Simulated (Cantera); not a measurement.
Feed: 1 mol SiC, 0.027 mol CO2, 2.2 mol N2, at 2073 K and 92000 Pa.

These are equilibrium values from Cantera (NASA tables, ideal gas, pure condensed phases), not measurements of a reactor. Candidate condensed phases: C, Si, SiC, SiO2, Si2N2O, Si3N4; 34 gas species. Rates play no part.

### Question
What is the equilibrium state?

### Answer
| Quantity | Result |
|---|---|
| x(N2) | 0.976 |
| x(CO) | 0.0180 |
| x(SiO) | 0.00596 |
| x(Si) | 4.24e-5 |
| x(SiN) | 8.83e-6 |
| x(Si2N) | 4.24e-6 |
| x(Si2C) | 1.56e-6 |
| n(SiC(s)) | 0.986 mol |
| gas amount | 2.254 mol |
| log10 activity of Si(l) (absent) | -0.41 |
| log10 activity of C(graphite) (absent) | -0.74 |
